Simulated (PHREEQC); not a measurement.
3.2 g of hydrous ferric oxide (600 m²/g; 0.2 weak and 0.005 strong sites per Fe, Dzombak-Morel constants, diffuse double layer) in 1 kg of water with 0.1 mol/kgw of an inert sodium salt and 0.0029 mol CdCl2 and 6.3e-05 mol Ag2SO4, at 25 °C; the pH is set by adding NaOH or the inert anion's acid. Oxygen is held at 0.21 atm. The system is closed to CO2. Nothing may precipitate in this run.

Computed with PHREEQC (ion-association model, wateq4f.dat).

| pH | Cd sorbed (%) | S sorbed (%) | Ag sorbed (%) | surface charge σ (C/m²) | surface potential ψ (mV) |
|---|---|---|---|---|---|
| 4 | 0.1 | 99.8 | 0.0 | 0.319 | 144 |
| 4.5 | 0.6 | 99.7 | 0.2 | 0.273 | 136 |
| 5.5 | 5.9 | 98.0 | 0.7 | 0.162 | 110 |
| 6 | 10.1 | 93.5 | 0.6 | 0.116 | 93 |
| 6.5 | 26.2 | 81.7 | 0.9 | 0.084 | 79 |
| 7.5 | 80.6 | 42.9 | 4.4 | 0.056 | 61 |
| 8 | 94.1 | 17.2 | 9.6 | 0.041 | 48 |
| 8.5 | 98.7 | 3.9 | 20.6 | 0.024 | 30 |
| 9.5 | 100.0 | 0.1 | 62.1 | -0.009 | -12 |
| 10 | 100.0 | 0.0 | 79.4 | -0.025 | -31 |
| 10.5 | 100.0 | 0.0 | 88.9 | -0.041 | -48 |
| 11.5 | 99.9 | 0.0 | 94.8 | -0.066 | -66 |
| 12 | 99.5 | 0.0 | 94.8 | -0.072 | -69 |

Along this series the solution becomes supersaturated in solids that the run did not let form, among them Cd(OH)2, Cerargyrite.
